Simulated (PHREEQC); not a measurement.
Predominance of Zn at 25 °C: total Zn 0.0003 mol/kgw, in an inert sodium salt; pH is set by adding NaOH or an inert acid, and the ionic strength runs from 0.10 to 0.72 mol/kgw over the map. No CO2 enters from the air. The second axis is log10 of total P in mol/kgw; Zn is present as Zn, under 0.21 atm of O2. Solids allowed: Zincite(c), Zn3(PO4)2:4w. Others were left out.  Each point names the form that holds most of the Zn.

The numbers come from PHREEQC with the ion-association model, wateq4f.dat.

```
log total P | pH from 1 to 13 in steps of 0.75
  -1.2 | A A A A A A A C C C C C B B B B D
 -1.62 | A A A A A A A C C C C B B B B B D
 -2.03 | A A A A A A A C C C C B B B B B D
 -2.45 | A A A A A A A A C C C B B B B B D
 -2.87 | A A A A A A A A C C C B B B B B D
 -3.28 | A A A A A A A A C C B B B B B B D
  -3.7 | A A A A A A A A A C B B B B B B D
 -4.12 | A A A A A A A A A B B B B B B B D
 -4.53 | A A A A A A A A A B B B B B B B D
 -4.95 | A A A A A A A A A B B B B B B B D
 -5.37 | A A A A A A A A A B B B B B B B D
 -5.78 | A A A A A A A A A B B B B B B B D
  -6.2 | A A A A A A A A A B B B B B B B D
```

Key: A = Zn+2, B = Zincite(c) (solid), C = Zn3(PO4)2:4w (solid), D = Zn(OH)4-2.

Phases and species missing from the database can't appear, and slow reactions may keep a real system off this map. H3PO4, which wateq4f.dat lacks, is added to it with the constant of phreeqc.dat. The database has no phosphate complexes of Zn.
